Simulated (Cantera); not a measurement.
Source: NASA polynomial tables (part measured, part estimated), evaluated in Cantera. Values are per mole of reaction as written; species without (g) are pure solids or liquids, kept so even where they would boil at 1 bar. NbO: taken at fixed stoichiometry.

Q: Between 1373 and 1548 K, where is each reaction favourable under standard conditions?
- 3 OH(g) + 5 NbO + NO2(g) ⇌ 5 NbO2(g) + NH3(g)

A: 
- 3 OH(g) + 5 NbO + NO2(g) ⇌ 5 NbO2(g) + NH3(g): ΔG° is 236 kJ at 1373 K and 161 kJ at 1548 K; it stays positive (K < 1). ΔH° is 811 kJ and ΔS° 420 J/K at 1548 K.
